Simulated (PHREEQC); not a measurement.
Consider water at 35 °C with 0.19 mol/kgw MgCl2, 0.00041 mol/kgw Na2CO3 and 0.014 mol/kgw NaCl. Closed to the air; pH follows from the charge balance.

Model: ion-association model, wateq4f.dat, run in PHREEQC.

**Question.** Give the saturation index SI = log(IAP/K) of Magnesite (MgCO3), Halite (NaCl), Nahcolite (NaHCO3), Brucite (Mg(OH)2), before anything precipitates. Which could form?

**Answer.** Magnesite +1.29; Halite -4.19; Nahcolite -5.49; Brucite -0.28. Supersaturated: Magnesite. (pH 8.60.)

A positive SI says that a solid can form, not how fast.
